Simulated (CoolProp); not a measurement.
A single-stage vapour-compression cycle with R1234yf: evaporating at 204.15 K (dew point), condensing at 235.15 K (bubble point), superheat 0 K, subcooling 5 K, compressor efficiency 0.9, no pressure losses. Each further row changes one setting.

Computed with CoolProp (reference Helmholtz-energy equation of state, Lemmon 2022).

| case | cooling COP | pressure ratio | discharge temperature (K) | refrigerating effect (kJ/kg) | volumetric capacity (kJ/m³) |
|---|---|---|---|---|---|
| as stated | 5.47 | 5.76 | 247.9 | 170 | 137 |
| evaporating temperature 209.15 K | 6.81 | 4.16 | ? | 174 | 190 |
| condensing temperature 230.15 K | 6.65 | ? | ? | 176 | 142 |
| subcooling 10 K | 5.66 | 5.76 | 247.9 | 176 | 142 |
| superheat 10 K | 5.43 | 5.76 | 258.4 | 177 | 136 |
| compressor efficiency 0.8 | 4.86 | 5.76 | ? | 170 | 137 |

**Question.** Fill in the missing entries.

**Answer.** 
- evaporating temperature 209.15 K, discharge temperature (K): 245.0
- condensing temperature 230.15 K, pressure ratio: 4.51
- condensing temperature 230.15 K, discharge temperature (K): 241.5
- compressor efficiency 0.8, discharge temperature (K): 252.6
